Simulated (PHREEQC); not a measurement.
PHREEQC input (Pitzer model, pitzer.dat):

```
SOLUTION 1
  temp 25
  units mol/kgw
  pH 7 charge
  Cl 3.62
  Mg 1.7
  S(6) 0.037
  Na 0.074
  Li 0.22
  C(4) 1 CO2(g) -2
END
```

Output (species under 1e-12 mol/kgw left out):

```
Initial solution 1.

-----------------------------Solution composition------------------------------

	Elements           Molality       Moles

	C(4)              1.983e-04   1.983e-04  Equilibrium with CO2(g)
	Cl                3.620e+00   3.620e+00
	Li                2.200e-01   2.200e-01
	Mg                1.700e+00   1.700e+00
	Na                7.400e-02   7.400e-02
	S(6)              3.700e-02   3.700e-02

----------------------------Description of solution----------------------------

                                       pH  =   4.356      Charge balance
                                       pe  =   4.000
    Specific Conductance (µS/cm,  25°C)  = 122214
                        Density (g/cm³)  =   1.12489
                               Volume (L)  =   1.04583
                        Activity of water  =   0.864
                 Ionic strength (mol/kgw)  =   5.431e+00
                       Mass of water (kg)  =   1.000e+00
                 Total alkalinity (eq/kg)  =  -3.238e-16
                       Total CO2 (mol/kg)  =   1.983e-04
                       Temperature (°C)  =  25.00
                  Electrical balance (eq)  =  -1.990e-14
 Percent error, 100*(Cat-|An|)/(Cat+|An|)  =  -0.00
                               Iterations  =  28
                         Gamma iterations  =   7
                      Osmotic coefficient  =   1.43227
                         Density of water  =   0.99704
                                  Total H  = 1.110125e+02
                                  Total O  = 5.565463e+01

----------------------------Distribution of species----------------------------

                                                    MacInnes  MacInnes
                                MacInnes       Log       Log       Log    mole V
   Species          Molality    Activity  Molality  Activity     Gamma  cm³/mol

   H+              1.115e-05   4.402e-05    -4.953    -4.356     0.596      0.00
   OH-             2.818e-09   1.987e-10    -8.550    -9.702    -1.152      3.98
   H2O             5.551e+01   8.643e-01     1.744    -0.063     0.000     18.07
C(4)          1.983e-04
   CO2             1.860e-04   3.403e-04    -3.731    -3.468     0.262     34.43
   HCO3-           1.235e-05   3.044e-06    -4.908    -5.517    -0.608     35.90
   MgCO3           1.003e-08   1.003e-08    -7.999    -7.999     0.000    -17.09
   CO3-2           7.114e-09   3.166e-12    -8.148   -11.500    -3.352      7.99
Cl            3.620e+00
   Cl-             3.620e+00   2.175e+00     0.559     0.337    -0.221     20.01
Li            2.200e-01
   Li+             2.200e-01   5.690e-01    -0.658    -0.245     0.413      0.14
Mg            1.700e+00
   Mg+2            1.700e+00   3.738e+00     0.230     0.573     0.342    -18.02
   MgOH+           1.028e-07   1.139e-07    -6.988    -6.943     0.045     (0)
   MgCO3           1.003e-08   1.003e-08    -7.999    -7.999     0.000    -17.09
Na            7.400e-02
   Na+             7.400e-02   1.245e-01    -1.131    -0.905     0.226      1.12
S(6)          3.700e-02
   SO4-2           3.700e-02   2.549e-04    -1.432    -3.594    -2.162     25.76
   HSO4-           1.341e-06   1.069e-06    -5.873    -5.971    -0.098     41.98

------------------------------Saturation indices-------------------------------

  Phase               SI** log IAP   log K(298 K,   1 atm)

  Bischofite       -3.73      0.87    4.59  MgCl2:6H2O
  Brucite          -7.95    -18.83  -10.88  Mg(OH)2
  Burkeite        -23.34    -24.11   -0.77  Na6CO3(SO4)2
  CO2(g)           -2.00     -3.47   -1.47  CO2	 Pressure   0.0 atm, phi 1.000
  Epsomite         -1.62     -3.46   -1.85  MgSO4:7H2O
  H2O(g)           -1.57     -0.06    1.50  H2O
  Halite           -2.15     -0.57    1.58  NaCl
  Hexahydrite      -1.83     -3.40   -1.57  MgSO4:6H2O
  Kieserite        -2.82     -3.08   -0.27  MgSO4:H2O
  Leonhardite      -2.39     -3.27   -0.89  MgSO4:4H2O
  Magnesite        -3.09    -10.93   -7.83  MgCO3
  MgCl2_2H2O      -13.44      1.12   14.56  MgCl2:2H2O
  MgCl2_4H2O       -5.98      0.99    6.98  MgCl2:4H2O
  Mirabilite       -4.80     -6.04   -1.24  Na2SO4:10H2O
  Nahcolite        -6.02    -16.76  -10.74  NaHCO3
  Natron          -13.12    -13.94   -0.82  Na2CO3:10H2O
  Pentahydrite     -2.05     -3.34   -1.28  MgSO4:5H2O
  Thenardite       -5.10     -5.40   -0.30  Na2SO4
  Trona           -18.81    -30.20  -11.38  Na3H(CO3)2:2H2O

**For a gas, SI = log10(fugacity). Fugacity = pressure * phi / 1 atm.
  For ideal gases, phi = 1.
```

This is a speciation only: nothing precipitates in the calculation. Complexes and solids missing from the database can't appear. In brines, pH and single-ion activities rest on the MacInnes convention. Rows of some solids may be left out of the saturation table. The pe isn't typed and stays at its default of 4, so the indices of metals, sulfur and redox gases mean little.
